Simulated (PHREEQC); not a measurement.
0.72 g of hydrous ferric oxide (600 m²/g; 0.2 weak and 0.005 strong sites per Fe, Dzombak-Morel constants, diffuse double layer) in 1 kg of water with 0.05 mol/kgw of an inert sodium salt and 0.0001 mol CdCl2, 0.0013 mol H3BO3 and 5.7e-05 mol CuSO4, at 25 °C; the pH is set by adding NaOH or the inert anion's acid. Oxygen is held at 0.21 atm. No CO2 enters from the air. Nothing may precipitate in this run.

Base run: PHREEQC, ion-association model, wateq4f.dat. Each further column changes one thing. The table gives S sorbed (%).

| pH | base | no electrostatic term (-no_edl) | background salt from 0.05 to 0.005 mol/kgw | oxide from 0.72 to 3.6 g/kgw | 0.00025 mol/kgw NiCl2 added |
|---|---|---|---|---|---|
| 3 | 99.9 | 0.2 | 100.0 | 100.0 | 99.9 |
| 4 | 99.8 | 0.2 | 100.0 | 100.0 | 99.8 |
| 4.5 | 99.5 | 0.2 | 100.0 | 99.9 | 99.5 |
| 5.5 | 96.0 | 0.2 | 99.4 | 99.3 | 95.9 |
| 6.5 | 59.6 | 0.2 | 83.8 | 88.5 | 62.0 |
| 7.5 | 6.1 | 0.3 | 13.4 | 17.7 | 12.6 |
| 8 | 1.0 | 0.3 | 1.9 | 2.9 | 2.7 |
| 9 | 0.0 | 0.2 | 0.0 | 0.1 | 0.1 |

The database's constant for dissolved Cu(OH)2 is higher than later reviews accept. The oxide is taken as insoluble; below pH 4 it would dissolve.
